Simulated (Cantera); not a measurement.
Cantera with NASA thermochemical tables; ideal gases at 1 bar, condensed phases pure. Values are per mole of reaction as written; species without (g) are pure solids or liquids, kept so even where they would boil at 1 bar.

3 CsOH = O₃(g) + 3 Cs + 3 H(g)

```tsv
T (K)	ΔH° (kJ)	ΔS° (J/K)	ΔG° (kJ)	log10 K	condensed phases
498	2025.7	506.4	1773.5	-186.01	CsOH(s), Cs(l)
598	2007.2	474.4	1723.5	-150.54	CsOH(l), Cs(l)
698	[?]	[?]	[?]	[?]	CsOH(l), Cs(l)
798	1998.8	462.3	1629.9	-106.69	CsOH(l), Cs(l)
898	[?]	[?]	[?]	[?]	CsOH(l), Cs(l)
998	[?]	[?]	[?]	[?]	CsOH(l), Cs(l)
1098	1987.5	450.1	1493.2	-71.03	CsOH(l), Cs(l)
1198	[?]	[?]	[?]	[?]	CsOH(l), Cs(l)
1298	1981.8	445.3	1403.7	-56.49	CsOH(l), Cs(l)
```

What belongs in the gaps?


- 698, ΔH° (kJ): 2003.0
- 698, ΔS° (J/K): 467.9
- 698, ΔG° (kJ): 1676.4
- 698, log10 K: -125.45
- 898, ΔH° (kJ): 1994.8
- 898, ΔS° (J/K): 457.5
- 898, ΔG° (kJ): 1583.9
- 898, log10 K: -92.13
- 998, ΔH° (kJ): 1991.0
- 998, ΔS° (J/K): 453.5
- 998, ΔG° (kJ): 1538.4
- 998, log10 K: -80.52
- 1198, ΔH° (kJ): 1984.3
- 1198, ΔS° (J/K): 447.4
- 1198, ΔG° (kJ): 1448.3
- 1198, log10 K: -63.15
